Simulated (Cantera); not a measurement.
Charge: 1 mol acetone, 0.3 mol CO2, 2.9 mol N2, held at 4.70 mbar.

Equilibrium computed with Cantera from the NASA thermochemical tables; the gas is ideal and each condensed phase is pure. Candidate condensed phases: C, C6H6, C7H8, C8H18, H2O; 136 gas species. The feed counts by its element totals alone. Equilibrium is a limit: real reactors are often held back by kinetics, nucleation or transport. All values below are at 1650 K.

Base state: H2 0.399, N2 0.386, CO 0.213, HCN 0.00108, H 0.000837, HNC 2.85e-5, C2H2 (acetylene) 1.82e-5 (mole fractions); condensed: C(graphite).

Q: What changes in the equilibrium state with this change: pressure from 4.70 mbar to 18.0 Pa?

A: 
```
species             before    after
----------------  --------  -------
H2                   0.399    0.396
N2                   0.386    0.385
CO                   0.213    0.213
H                 0.000837  0.00426
C2H2 (acetylene)   1.82e-5  1.81e-5
HNC                2.85e-5  2.84e-5
HCN                0.00108  0.00108
C(graphite), mol      1.69     1.69
```

Q: What changes in the equilibrium state with this change: pressure from 4.70 mbar to 18.0 bar?

A: 
```
species             before     after
----------------  --------  --------
H2                   0.399     0.393
N2                   0.386     0.388
CO                   0.213     0.213
CH4                9.94e-7   0.00369
CO2                4.28e-8  0.000164
H2O                2.57e-7  0.000970
NH3                3.02e-8  0.000113
H                 0.000837   1.34e-5
C(graphite), mol      1.69      1.67
```
